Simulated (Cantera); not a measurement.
A freely propagating, adiabatic, planar premixed flame of C2H4 : O2 : N2 = 1 : 2 : 8.4 (molar parts), equivalence ratio 1.5, unburnt at 375 K and 0.484 atm; mixture-averaged transport, grid criteria slope 0.08 and curve 0.16, no radiation.

Cantera simulation using GRI-Mech 3.0 (53 species, 325 reactions); the numbers are that mechanism's predictions, not measurements. GRI-Mech 3.0 was tuned for natural gas; its chemistry of ethylene as a main component is partial and can be far from experiment. Burning velocities carry a grid error of a few per cent, more on coarse grids.

Q: Predict: laminar burning velocity; thermal thickness; peak x(C2H6); peak x(CH2O); peak x(CH2); peak x(CO).

A: 
| Quantity | Value |
|---|---|
| laminar burning velocity | 94.9 cm/s |
| thermal thickness | 0.554 mm |
| peak x(C2H6) | 0.000474 |
| peak x(CH2O) | 0.00217 |
| peak x(CH2) | 0.000115 |
| peak x(CO) | 0.122 |
